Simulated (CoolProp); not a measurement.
The fluid at 258.3 K and 12.2 MPa is throttled through a valve to 5.01 MPa with no heat exchange. The same conditions are run with several fluids, on thermodynamics alone (safety and materials aside).

Computed with CoolProp (reference Helmholtz-energy equation of state of each fluid (R1336mzz(Z): McLinden 2020; propylene: Lemmon 2013; cyclopentane: Gedanitz 2015; R1234yf: Lemmon 2022; decamethyltetrasiloxane (MD2M): Thol 2017)).

```csv
fluid,temperature change (K),final density (kg/m³)
R1336mzz(Z),+2.6,[?]
propylene,[?],[?]
cyclopentane,[?],[?]
R1234yf,+2.1,1230
decamethyltetrasiloxane (MD2M),+3.5,[?]
```

Problem. Some entries are withheld; supply them.

Solution. 
- R1336mzz(Z), final density (kg/m³): 1470
- propylene, temperature change (K): +2.4
- propylene, final density (kg/m³): 572
- cyclopentane, temperature change (K): +4.0
- cyclopentane, final density (kg/m³): 779
- decamethyltetrasiloxane (MD2M), final density (kg/m³): 890
